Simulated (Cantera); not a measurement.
Feed: 1 mol CHF₃, 0.15 mol F₂, 2.5 mol H₂, at 1023.15 K and 300 Torr.

Method: chemical equilibrium by Gibbs-energy minimisation in Cantera with the NASA 1993 tables (ideal gas, pure condensed phases). Kinetics and transport are ignored.

```json
[
 {"species": "HF", "before": "0.711", "after": "0.841"},
 {"species": "CF₄", "before": "<1e-9", "after": "0.159"},
 {"species": "H₂F₂", "before": "7.37e-6", "after": "1.03e-5"},
 {"species": "H₂", "before": "0.286", "after": "2.90e-9"},
 {"species": "CH₄", "before": "0.00245", "after": "<1e-9"},
 {"species": "C(graphite), mol", "before": "0.989", "after": "0.645"}
]
```
Gas species are given as mole fractions.

### Question
Which change was made?
A. temperature from 1023.15 K to 2973.15 K
B. temperature from 1023.15 K to 2925 K
C. pressure from 300 Torr to 100 Torr
D. H₂ from 2.5 to 0.44 mol

### Answer
D, H₂ from 2.5 to 0.44 mol. Gases not in the tables: C₂F₆ and larger saturated fluorocarbons
